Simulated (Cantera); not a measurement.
## Equilibrium for silicon oxide and oxynitride deposition: SiH₂Cl₂ + O₃ + H₂

Charge: 1 mol SiH₂Cl₂, 4.2 mol O₃, 34 mol H₂.

These are equilibrium values from Cantera (NASA tables, ideal gas, pure condensed phases), not measurements of a reactor. Candidate condensed phases: H₂O, Si, SiO₂; 30 gas species. The tables' values for SiCl₃ are old estimates. The tables hold silica as quartz up to 1696 K and as liquid above; real silica turns to tridymite and cristobalite and melts near 1996 K. Kinetics and transport are ignored.

Stable condensed phases:

```
T in °C \ P in Pa
              5     26    140    710   3700  19000 100000
   1777       A      A      A      A      B      B      B
   1677       A      A      A      B      B      B      B
   1577       A      A      B      B      B      B      B
   1477       A      B      B      B      B      B      B
   1377       B      B      B      B      B      B      B
   1277       B      B      B      B      B      B      B
   1177       B      B      B      B      B      B      B
   1077       B      B      B      B      B      B      B
    977       B      B      B      B      B      B      B
    877       B      B      B      B      B      B      B
    777       B      B      B      B      B      B      B
    677       B      B      B      B      B      B      B
    577       B      B      B      B      B      B      B
    477       B      B      B      B      B      B      B
```

A: gas only; B: SiO₂.
